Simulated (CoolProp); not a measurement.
CF3OCH3 (HFE-143m) at several states: Z from the reference equation and from simpler models built on Tc = 377.9 K, pc = 36.45 bar, ω = 0.289; each cubic takes its own stable root.

Computed with CoolProp (reference Helmholtz-energy equation of state, Akasaka 2012).

```csv
T (K),p (bar),phase,reference
415.2,0.127,gas,0.9991
388.8,5.7,gas,0.9461
351,1.61,gas,0.9784
395.2,72,supercritical,0.3067
324,72,liquid,0.2554
305.6,0.117,gas,0.9974
```

Question: How far does each simpler model (van der Waals, Redlich-Kwong, Soave-Redlich-Kwong) lie from the reference over these 6 states: mean and median of the absolute difference, and the worst?

Answer: 
- van der Waals: mean 18.4 %, median 0.8 %, worst +66.8 % at 324 K and 72 bar
- Redlich-Kwong: mean 7.7 %, median 0.3 %, worst +23.5 % at 324 K and 72 bar
- Soave-Redlich-Kwong: mean 7.7 %, median 0.3 %, worst +26.4 % at 395.2 K and 72 bar
